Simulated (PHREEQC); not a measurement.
Part of a PHREEQC output (ion-association model, phreeqc.dat) (species under 1e-09 mol/kgw left out):

```
Initial solution 1.

-----------------------------Solution composition------------------------------

	Elements           Molality       Moles

	Al                3.500e-04   3.500e-04
	Cl                1.050e-03   1.050e-03
	Mn(2)             3.400e-04   3.400e-04
	N(5)              3.000e-02   3.000e-02
	S(6)              3.400e-04   3.400e-04

----------------------------Description of solution----------------------------

                                       pH  =   1.586      Charge balance
                                       pe  =   4.000
    Specific Conductance (µS/cm,  25°C)  = 11339
                        Density (g/cm³)  =   0.99813
                               Volume (L)  =   1.00386
                        Activity of water  =   0.999
                 Ionic strength (mol/kgw)  =   3.293e-02
                       Mass of water (kg)  =   1.000e+00
                 Total alkalinity (eq/kg)  =  -3.000e-02
                       Temperature (°C)  =  25.00
                  Electrical balance (eq)  =  -1.138e-18
 Percent error, 100*(Cat-|An|)/(Cat+|An|)  =  -0.00
                               Iterations  =  14
                                  Total H  = 1.110424e+02
                                  Total O  = 5.559758e+01

----------------------------Distribution of species----------------------------

                                               Log       Log       Log    mole V
   Species          Molality    Activity  Molality  Activity     Gamma  cm³/mol

   H+              2.981e-02   2.595e-02    -1.526    -1.586    -0.060      0.00
   H2O             5.551e+01   9.989e-01     1.744    -0.000     0.000     18.07
Al            3.500e-04
   Al+3            3.273e-04   9.393e-05    -3.485    -4.027    -0.542    -41.52
   AlSO4+          2.251e-05   1.903e-05    -4.648    -4.721    -0.073     (0)
   AlHSO4+2        8.601e-08   4.379e-08    -7.065    -7.359    -0.293     (0)
   AlOH+2          6.845e-08   3.592e-08    -7.165    -7.445    -0.280    -27.36
   Al(SO4)2-       4.561e-08   3.856e-08    -7.341    -7.414    -0.073     (0)
Cl            1.050e-03
   Cl-             1.049e-03   8.818e-04    -2.979    -3.055    -0.076     18.21
   MnCl+           7.608e-07   6.456e-07    -6.119    -6.190    -0.071     -2.99
Mn(2)         3.400e-04
   Mn+2            3.368e-04   1.797e-04    -3.473    -3.745    -0.273    -19.05
   MnSO4           2.032e-06   2.048e-06    -5.692    -5.689     0.003     22.54
   MnCl+           7.608e-07   6.456e-07    -6.119    -6.190    -0.071     -2.99
   Mn(NO3)2        4.452e-07   4.486e-07    -6.351    -6.348     0.003     41.04
N(5)          3.000e-02
   NO3-            3.000e-02   2.504e-02    -1.523    -1.601    -0.079     29.63
   Mn(NO3)2        4.452e-07   4.486e-07    -6.351    -6.348     0.003     41.04
S(6)          3.400e-04
   HSO4-           1.913e-04   1.616e-04    -3.718    -3.791    -0.073     40.42
   SO4-2           1.239e-04   6.407e-05    -3.907    -4.193    -0.287     15.08
   AlSO4+          2.251e-05   1.903e-05    -4.648    -4.721    -0.073     (0)
   MnSO4           2.032e-06   2.048e-06    -5.692    -5.689     0.003     22.54
   AlHSO4+2        8.601e-08   4.379e-08    -7.065    -7.359    -0.293     (0)
   Al(SO4)2-       4.561e-08   3.856e-08    -7.341    -7.414    -0.073     (0)

------------------------------Saturation indices-------------------------------

  Phase               SI** log IAP   log K(298 K,   1 atm)

  Al(OH)3(a)      -10.07      0.73   10.80  Al(OH)3
  Gibbsite         -7.38      0.73    8.11  Al(OH)3
  H2(g)           -11.22    -14.32   -3.10  H2
  H2O(g)           -1.50     -0.00    1.50  H2O
  Hausmannite     -51.58      9.45   61.03  Mn3O4
  Manganite       -20.33      5.01   25.34  MnOOH
  O2(g)           -60.84    -63.74   -2.89  O2
  Pyrochroite     -15.77     -0.57   15.20  Mn(OH)2
  Pyrolusite      -30.78     10.60   41.38  MnO2:H2O

**For a gas, SI = log10(fugacity). Fugacity = pressure * phi / 1 atm.
  For ideal gases, phi = 1.
```

Problem. What share of the Al does its main species hold, and what mean charge does dissolved Al carry?

Solution. Al+3 holds 94 % of the Al; over all its species the charge per Al is 2.87.

Precipitation was switched off in this run. Rows of some solids may be left out of the saturation table. The pe isn't typed and stays at its default of 4, so the indices of metals, sulfur and redox gases mean little.
